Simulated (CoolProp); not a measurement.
Values from CoolProp's reference Helmholtz-energy equation of state, Akasaka 2012.

Give the vapour pressure (MPa), liquid density (kg/m³), vapour density (kg/m³) of saturated CF3OCH3 (HFE-143m) at 275.1, 281.2, 284.3 K.


| T (K) | p (MPa) | liquid density (kg/m³) | vapour density (kg/m³) |
|---|---|---|---|
| 275.1 | 0.275 | 1160 | 13.3 |
| 281.2 | 0.338 | 1150 | 16.3 |
| 284.3 | 0.375 | 1140 | 18.0 |
